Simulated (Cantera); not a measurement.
Cantera run, input and output.

```python
import numpy as np
import cantera as ct

gas = ct.Solution("gri30.yaml")
gas.TPX = 598, 1400000, {'C2H4': 1, 'O2': 3, 'N2': 16.8}
inlet = ct.Reservoir(gas, clone=True)
gas.equilibrate("HP")  # start burning
reactor = ct.IdealGasConstPressureReactor(gas, energy="on", clone=False)
exhaust = ct.Reservoir(gas, clone=True)
tau = [0.15, 0.05, 0.017, 0.0056, 0.0019, 0.00063, 0.00021, 7.1e-05, 2.4e-05][0]
for a, b in ((inlet, reactor), (reactor, exhaust)):
    ct.MassFlowController(a, b, mdot=lambda t: reactor.mass / tau)
net = ct.ReactorNet([reactor])
show = ['C2H4', 'O2', 'H', 'HO2', 'HCO', 'NO']

rows = []
print(f"{'tau/s':>10s}{'T/K':>9s}" + "".join(f"{s:>11s}" for s in show))
for tau in [0.15, 0.05, 0.017, 0.0056, 0.0019, 0.00063, 0.00021, 7.1e-05, 2.4e-05]:
    net.initial_time = 0.0
    net.advance(30 * tau)
    before = gas.X
    net.advance(40 * tau)
    drift = np.max(np.abs(gas.X - before) / (gas.X + 1e-9))
    rows.append([gas.T, *gas[show].X, drift])
    print(f"{tau:10.3e}{gas.T:9.1f}" + "".join(f"{x:11.3e}" for x in gas[show].X))
```

Result:

```
     tau/s      T/K       C2H4         O2          H        HO2        HCO         NO
 1.500e-01   2246.9  2.817e-07  2.148e-03  6.429e-05  4.435e-07  1.852e-09  9.214e-04
 5.000e-02   2244.4  7.873e-07  2.442e-03  7.394e-05  5.364e-07  3.947e-09  6.832e-04
 1.700e-02   2237.6  2.042e-06  2.949e-03  9.693e-05  7.429e-07  9.976e-09  5.137e-04
 5.600e-03   2224.3  5.066e-06  3.810e-03  1.484e-04  1.222e-06  2.809e-08  4.087e-04
 1.900e-03   2203.5  1.150e-05  5.081e-03  2.490e-04  2.240e-06  7.984e-08  3.400e-04
 6.300e-04   2172.1  2.541e-05  6.947e-03  4.454e-04  4.444e-06  2.391e-07  2.813e-04
 2.100e-04   2127.3  5.511e-05  9.569e-03  8.018e-04  9.014e-06  7.308e-07  2.251e-04
 7.100e-05   2064.5  1.228e-04  1.330e-02  1.372e-03  1.833e-05  2.239e-06  1.656e-04
 2.400e-05   1969.0  3.203e-04  1.953e-02  2.029e-03  3.993e-05  7.018e-06  9.482e-05
```

Detailed kinetics in Cantera: GRI-Mech 3.0 (53 species, 325 reactions). GRI-Mech 3.0 was tuned for natural gas; its chemistry of ethylene as a main component is partial and can be far from experiment. The pressure lies above the range GRI-Mech 3.0 was tuned for (to about 10 atm).
